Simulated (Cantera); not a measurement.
Standard-state values (1 bar) from the NASA 1993 polynomials, evaluated with Cantera. Values are per mole of reaction as written; species without (g) are pure solids or liquids, kept so even where they would boil at 1 bar. VN, VO: taken at fixed stoichiometry.

Q: Between 300 and 2298 K, where is each reaction favourable under standard conditions?
- 3 H₂O(g) + N₂(g) + 3 V₂O₃ = 6 VO₂(g) + 2 NH₃(g)
- V₂O₅ + 6 H(g) = 3 H₂O(g) + 2 VO
- 3 V + 3 OH(g) + N(g) = NH₃(g) + 3 VO

A: 
- 3 H₂O(g) + N₂(g) + 3 V₂O₃ = 6 VO₂(g) + 2 NH₃(g): ΔG° is 2617 kJ at 300 K and 1109 kJ at 2298 K; it stays positive (K < 1). ΔH° is 2580 kJ and ΔS° 640 J/K at 2298 K.
- V₂O₅ + 6 H(g) = 3 H₂O(g) + 2 VO: ΔG° is -1294 kJ at 300 K and -685 kJ at 2298 K; it stays negative (K > 1). ΔH° is -1399 kJ and ΔS° -311 J/K at 2298 K.
- 3 V + 3 OH(g) + N(g) = NH₃(g) + 3 VO: ΔG° is -1788 kJ at 300 K and -886 kJ at 2298 K; it stays negative (K > 1). ΔH° is -1777 kJ and ΔS° -388 J/K at 2298 K.
